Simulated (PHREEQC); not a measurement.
0.079 mol of Quartz (SiO2) reacts with 1 kg of water at 60 °C by the database's rate law, with 11 m² per mol, salt factor 1. Oxygen is held at 0.21 atm. CO2 is held at log p = -1.5 (atm). No other solid was allowed to form.

Computed with PHREEQC (ion-association model, phreeqc.dat).

Question: Predict dissolved Si (mol/kgw), SI of Quartz at time (s) = 1.12e8, 2.25e8, 2.62e8, 3.00e8, 5.25e8.

Answer: 
```csv
time (s),dissolved Si (mol/kgw),SI of Quartz
1.12e8,7.79e-5,-0.59
2.25e8,0.000136,-0.35
2.62e8,0.000151,-0.30
3.00e8,0.000166,-0.26
5.25e8,0.000227,-0.12
```

Complexes and solids missing from the database can't appear. Constants without temperature data keep their 25 °C values here.
